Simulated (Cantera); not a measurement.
Input (Python, Cantera) and output of one run.

```python
import numpy as np
import cantera as ct

gas_names = """
    F FO FO2 F2 F2O FS2F,fluorodisu O O2 O3 S SF SF2 SF3 SF4 SF5 SF6 SO SOF2 SO2 SO2F2 SO3 S2
    S2F2,thiothiony S2O S8
""".split()
cond_names = """
    S(cr1) S(cr2) S(L)
""".split()


# ... load() reads the species with a 1 bar reference pressure and builds the phases ...
atoms = {
    'SF6': {'S': 1, 'F': 6},
    'SO2': {'S': 1, 'O': 2},
    'O2': {'O': 2},
}
top_T = {}  # K; cautious upper limits of use, not melting points


# ... equilibrate(T, P, feed) seeds the gas with the atoms and calls Mixture.equilibrate('TP', solver="vcs", rtol=1e-11, max_steps=5000) ...
results = []
feed = {'SF6': 1, 'SO2': 0.075, 'O2': 0.091}  # mol
T = 1623  # K
P = 2800000  # Pa
mix = equilibrate(T, P, feed)
results.append((T, P, feed, dict(zip(mix.species_names, mix.species_moles))))
print(gas.report(threshold=1e-05))
for i in range(1, mix.n_phases):
    print(f"{mix.phase(i).name:16s} {mix.phase_moles(i):12.5e} mol")
```

Result:

```
       temperature   1623 K
          pressure   2.8e+06 Pa
           density   27.686 kg/m^3
  mean mol. weight   133.43 kg/kmol
   phase of matter   gas

                          1 kg             1 kmol
                     ---------------   ---------------
          enthalpy       -6.8504e+06       -9.1405e+08  J
   internal energy       -6.9515e+06       -9.2754e+08  J
           entropy            3536.8        4.7192e+05  J/K
    Gibbs function       -1.2591e+07         -1.68e+09  J
 heat capacity c_p            1056.2        1.4092e+05  J/K
 heat capacity c_v            993.85        1.3261e+05  J/K

                      mass frac. Y      mole frac. X     chem. pot. / RT
                     ---------------   ---------------   ---------------
                 F         0.0022991          0.016147           -16.326
                F2        0.00010124         0.0003555           -32.652
                O2          0.012147          0.050654           -27.694
               SF3        1.2729e-05        1.9072e-05            -87.04
               SF4          0.012272          0.015154           -103.37
               SF5        0.00080299        0.00084331           -119.69
               SF6            0.9006           0.82278           -136.02
              SOF2        0.00084445         0.0013093           -84.561
             SO2F2          0.070918           0.09272           -98.407
     [  +16 minor]        7.2936e-06        2.0292e-05

S(L)              0.00000e+00 mol
```

These are equilibrium values from Cantera (NASA tables, ideal gas, pure condensed phases), not measurements of a reactor. The tables' values for SOF2, SF5, SF3 are old estimates; treat these amounts as uncertain.
